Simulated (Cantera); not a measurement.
What does this Cantera script print?

```python
import numpy as np
import cantera as ct

gas_names = """
    O2 N2
""".split()
cond_names = """
    B(b) BN(s) B2O3(L)
""".split()


# ... load() reads the species with a 1 bar reference pressure and builds the phases ...
species = {s.name: s for s in load("nasa_gas.yaml", gas_names) + load("nasa_condensed.yaml", cond_names)}
T = 1700
g = {n: (s.thermo.h(T) - T * s.thermo.s(T)) / (ct.gas_constant * T * np.log(10)) for n, s in species.items()}
valid = cond_names  # the entries whose range holds T


def stable(la, lb):
    # potentials (over RT ln 10) of the two non-metals from log10 p(O2) and log10 p(N2) in bar
    mu = {}
    mu["O"] = (g["O2"] + la) / 2
    mu["N"] = (g["N2"] + lb) / 2
    cost = {}
    for n in valid:
        c = species[n].composition
        cost[n] = (g[n] - sum(c.get(e, 0) * m for e, m in mu.items())) / c["B"]
    return min(cost, key=cost.get)


results = []
for lb in [0, -1.2, -2.4, -3.5, -4.7, -5.9, -7.1, -8.3, -9.5, -10.6, -11.8, -13]:
    row = [stable(la, lb) for la in [-20, -18.6, -17.2, -15.8, -14.4, -13, -11.6, -10.2, -8.8, -7.4, -6, -4.6, -3.2, -1.8, -0.4, 1]]
    results.append(row)
    print(f"{lb:6.1f}  " + " ".join(f"{valid.index(n):x}" for n in row))
print("key: " + ", ".join(f"{i:x} {n}" for i, n in enumerate(valid)))
```

It prints:

```
   0.0  1 1 1 1 1 2 2 2 2 2 2 2 2 2 2 2
  -1.2  1 1 1 1 2 2 2 2 2 2 2 2 2 2 2 2
  -2.4  1 1 1 1 2 2 2 2 2 2 2 2 2 2 2 2
  -3.5  1 1 1 2 2 2 2 2 2 2 2 2 2 2 2 2
  -4.7  1 1 1 2 2 2 2 2 2 2 2 2 2 2 2 2
  -5.9  1 1 2 2 2 2 2 2 2 2 2 2 2 2 2 2
  -7.1  0 0 2 2 2 2 2 2 2 2 2 2 2 2 2 2
  -8.3  0 0 2 2 2 2 2 2 2 2 2 2 2 2 2 2
  -9.5  0 0 2 2 2 2 2 2 2 2 2 2 2 2 2 2
 -10.6  0 0 2 2 2 2 2 2 2 2 2 2 2 2 2 2
 -11.8  0 0 2 2 2 2 2 2 2 2 2 2 2 2 2 2
 -13.0  0 0 2 2 2 2 2 2 2 2 2 2 2 2 2 2
key: 0 B(b), 1 BN(s), 2 B2O3(L)
```

Source: NASA polynomial tables (part measured, part estimated), evaluated in Cantera.
